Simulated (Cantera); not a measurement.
Cantera run, input and output.

```python
import numpy as np
import cantera as ct

gas = ct.Solution("gri30.yaml")


def delay(T, t_max=10):
    gas.TPX = T, 100000, {'C2H4': 1, 'O2': 4.11, 'N2': 15.5}
    reactor = ct.IdealGasReactor(gas, clone=False)
    net = ct.ReactorNet([reactor])
    net.rtol, net.atol = 1e-8, 1e-16
    while net.time < t_max:
        t_old, T_old = net.time, reactor.T
        net.step()
        if reactor.T > T + 400:  # ignition: a rise of 400 K
            return t_old + (T + 400 - T_old) / (reactor.T - T_old) * (net.time - t_old)
    return np.nan


taus = []
for T in [1148, 1223, 1298, 1373, 1448, 1523, 1598, 1673]:
    taus.append(delay(T))
    print(f"T0 = {T:6g} K   tau = {taus[-1]:.4e} s")
```

It prints:

```
T0 =   1148 K   tau = 1.3427e-03 s
T0 =   1223 K   tau = 2.4596e-04 s
T0 =   1298 K   tau = 1.0768e-04 s
T0 =   1373 K   tau = 6.3609e-05 s
T0 =   1448 K   tau = 4.2684e-05 s
T0 =   1523 K   tau = 3.0764e-05 s
T0 =   1598 K   tau = 2.3227e-05 s
T0 =   1673 K   tau = 1.8124e-05 s
```

Detailed kinetics in Cantera: GRI-Mech 3.0 (53 species, 325 reactions). GRI-Mech 3.0 was tuned for natural gas; its chemistry of ethylene as a main component is partial and can be far from experiment.
